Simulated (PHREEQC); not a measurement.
Solution (75 °C): 4.3 mmol/kgw H3AsO4, 12 mmol/kgw NaHCO3 and 0.451 mmol/kgw CuSO4. Closed to the air; pH follows from the charge balance.

Equilibrium calculation in PHREEQC: ion-association model, wateq4f.dat.

Precipitation was switched off in this run.

Problem. What pH, ionic strength does the model give?

Solution. pH 6.32; ionic strength 0.0137 mol/kgw.

Problem. In which forms is As present?

Solution. H2AsO4- 79 %, HAsO4-2 21 % of the As.

Saturation is exceeded, for instance for Malachite, Cu(OH)2; the values hold only as long as no solid forms. Constants without temperature data keep their 25 °C values here. The database has no arsenate complexes of Cu.
